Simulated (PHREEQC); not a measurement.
Predominance of Fe at 25 °C: total Fe 3e-05 mol/kgw, in an inert sodium salt; pH is set by adding NaOH or an inert acid, and the ionic strength runs from 0.010 to 0.54 mol/kgw over the map. No CO2 enters from the air. The second axis is log10 of total S(6) in mol/kgw; Fe is present as Fe(3), under 0.21 atm of O2. The run lets Hematite, Jarosite-Na precipitate or redissolve, and no other solid.  Each point names the form that holds most of the Fe.

Equilibrium calculation in PHREEQC: ion-association model, wateq4f.dat.

Question: At log total S(6) = -3.23, how does the predominant form change with pH (grid from 1 to 9, step 0.5)?

Answer: Fe+3 at pH 1; Hematite (solid) at pH 1.5 to 9.

Question: At log total S(6) = -3.9, how does the predominant form change with pH (grid from 1 to 9, step 0.5)?

Answer: Fe+3 at pH 1; Hematite (solid) at pH 1.5 to 9.

Phases and species missing from the database can't appear, and slow reactions may keep a real system off this map.
